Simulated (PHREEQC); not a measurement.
# Ultrapure water in contact with air or piping (model solution)

A made-up water analysis in mg/kgw, 25 °C, pH 6.64, pe 1.1: Na 0.114; K 0.0773; Ca 0.0419; Mg 0.0246; Cl 0.0867; S(6) as SO4 0.15; Alkalinity as HCO3 0.336; Sr 0.0194; Fe(2) 0.00378; N(-3) as NH4 0.00116.

Cl is adjusted to close the charge balance.
Valence states are taken as typed.

All values are PHREEQC results (ion-association model, wateq4f.dat), not measurements.

**Question.** Give the saturation index SI = log(IAP/K) of Celestite (SrSO4), Siderite (FeCO3), before anything precipitates. Which could form?

**Answer.** Celestite -5.85; Siderite -5.22. All of them are undersaturated. (pH 6.64.)
